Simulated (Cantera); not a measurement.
## Reactions in the system C-H-O-Ta

Standard-state values (1 bar) from the NASA 1993 polynomials, evaluated with Cantera. Values are per mole of reaction as written; species without (g) are pure solids or liquids, kept so even where they would boil at 1 bar.

6 TaO2(g) + C2H2(g) + 2 H2O2(g) = C2H5OH(g) + 3 Ta2O5

```
T (K)  ΔH° (kJ)  ΔS° (J/K)  ΔG° (kJ)  log10 K  condensed phases
-----  --------  ---------  --------  -------  ----------------
300     -5123.4    -1641.0   -4631.1   806.33          Ta2O5(s)
1900    -4870.8    -1383.4   -2242.3    61.64          Ta2O5(s)
1975    -4856.0    -1375.8   -2138.8    56.57          Ta2O5(s)
2050    -4841.2    -1368.4   -2035.9    51.87          Ta2O5(s)
2125    -4457.2    -1182.0   -1945.4    47.82          Ta2O5(l)
2200    -4432.5    -1170.6   -1857.2    44.09          Ta2O5(l)
2275    -4407.9    -1159.6   -1769.8    40.63          Ta2O5(l)
2350    -4383.3    -1148.9   -1683.2    37.41          Ta2O5(l)
2425    -4358.8    -1138.7   -1597.5    34.41          Ta2O5(l)
2500    -4334.3    -1128.7   -1512.4    31.60          Ta2O5(l)
```
